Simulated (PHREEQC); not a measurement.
PHREEQC input (ion-association model, wateq4f.dat):

```
SOLUTION_MASTER_SPECIES
  Tma  Tma+  0  Tma  74.145  # tetramethylammonium, taken as a free cation
SOLUTION_SPECIES
  Tma+ = Tma+
    -log_k 0
    -gamma 4.0 0
SOLUTION 1
  temp 70
  units mmol/kgw
  pH 7 charge
  F 5.5
  Ag 2.1
  Tma 3.4
  Si 0.064
END
```

Output (species under 1e-12 mol/kgw left out):

```
Initial solution 1.

-----------------------------Solution composition------------------------------

	Elements           Molality       Moles

	Ag                2.100e-03   2.100e-03
	F                 5.500e-03   5.500e-03
	Si                6.400e-05   6.400e-05
	Tma               3.400e-03   3.400e-03

----------------------------Description of solution----------------------------

                                       pH  =   6.991      Charge balance
                                       pe  =   4.000
                        Activity of water  =   1.000
                 Ionic strength (mol/kgw)  =   5.488e-03
                       Mass of water (kg)  =   1.000e+00
                 Total alkalinity (eq/kg)  =   5.434e-17
                       Temperature (°C)  =  70.00
                  Electrical balance (eq)  =  -2.173e-13
 Percent error, 100*(Cat-|An|)/(Cat+|An|)  =  -0.00
                               Iterations  =   3
                                  Total H  = 1.110127e+02
                                  Total O  = 5.550647e+01

----------------------------Distribution of species----------------------------

                                               Log       Log       Log    mole V
   Species          Molality    Activity  Molality  Activity     Gamma  cm³/mol

   OH-             1.649e-06   1.511e-06    -5.783    -5.821    -0.038     (0)
   H+              1.103e-07   1.020e-07    -6.958    -6.991    -0.034      0.00
   H2O             5.551e+01   9.998e-01     1.744    -0.000     0.000     18.43
Ag            2.100e-03
   Ag+             2.088e-03   1.915e-03    -2.680    -2.718    -0.038     (0)
   AgF             1.177e-05   1.179e-05    -4.929    -4.929     0.001     (0)
   AgOH            1.874e-08   1.877e-08    -7.727    -7.727     0.001     (0)
F             5.500e-03
   F-              5.486e-03   5.026e-03    -2.261    -2.299    -0.038     (0)
   AgF             1.177e-05   1.179e-05    -4.929    -4.929     0.001     (0)
   HF              1.844e-06   1.846e-06    -5.734    -5.734     0.001     (0)
   HF2-            4.432e-08   4.060e-08    -7.353    -7.391    -0.038     (0)
   H2F2            1.540e-12   1.541e-12   -11.813   -11.812     0.001     (0)
Si            6.400e-05
   H4SiO4          6.367e-05   6.375e-05    -4.196    -4.196     0.001     (0)
   H3SiO4-         3.311e-07   3.036e-07    -6.480    -6.518    -0.038     (0)
   H2SiO4-2        2.680e-12   1.916e-12   -11.572   -11.718    -0.146     (0)
Tma           3.400e-03
   Tma+            3.400e-03   3.118e-03    -2.469    -2.506    -0.038     (0)

------------------------------Saturation indices-------------------------------

  Phase               SI** log IAP   log K(343 K,   1 atm)

  Ag2O             -3.03      8.55   11.58  Ag2O
  AgF:4H2O         -5.98     -5.02    0.96  AgF:4H2O
  AgMetal           4.37     -6.72  -11.08  Ag
  Chalcedony       -1.10     -4.20   -3.10  SiO2
  Cristobalite     -1.14     -4.20   -3.06  SiO2
  H2(g)           -21.98    -25.30   -3.32  H2
  H2O(g)           -0.50     -0.00    0.50  H2O
  O2(g)           -26.07    -29.16   -3.09  O2
  Quartz           -0.79     -4.20   -3.40  SiO2
  Silicagel        -1.60     -4.20   -2.59  SiO2
  SiO2(a)          -1.81     -4.20   -2.39  SiO2

**For a gas, SI = log10(fugacity). Fugacity = pressure * phi / 1 atm.
  For ideal gases, phi = 1.
```

No solid was allowed to form. (CH3)4N+ isn't in the database: it is added as a free cation with an ion size of 4 Å. Away from 25 °C the constants follow the database's enthalpies or fits; those with neither stay at their 25 °C values. SiF6-2 is the database's only silicon fluoride. Rows of some solids may be left out of the saturation table. The pe isn't typed and stays at its default of 4, so the indices of metals, sulfur and redox gases mean little. Solids whose constants lack an enthalpy keep their 25 °C log K in the table.
